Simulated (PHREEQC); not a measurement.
0.036 g of hydrous ferric oxide (600 m²/g; 0.2 weak and 0.005 strong sites per Fe, Dzombak-Morel constants, diffuse double layer) in 1 kg of water with 0.001 mol/kgw of an inert sodium salt and 3.7e-07 mol NaAsO2, at 25 °C; the pH is set by adding NaOH or the inert anion's acid. No oxygen is let in. The system is closed to CO2. Nothing may precipitate in this run.

Equilibrium calculation in PHREEQC: ion-association model, wateq4f.dat.

**Question.** Predict surface charge σ (C/m²), surface potential ψ (mV) at pH = 5.5, 7, 7.75, 8.88, 10.

**Answer.** 
```csv
pH,surface charge σ (C/m²),surface potential ψ (mV)
5.5,0.031,145
7,0.006,64
7.75,0.002,21
8.88,-0.004,-44
10,-0.015,-107
```
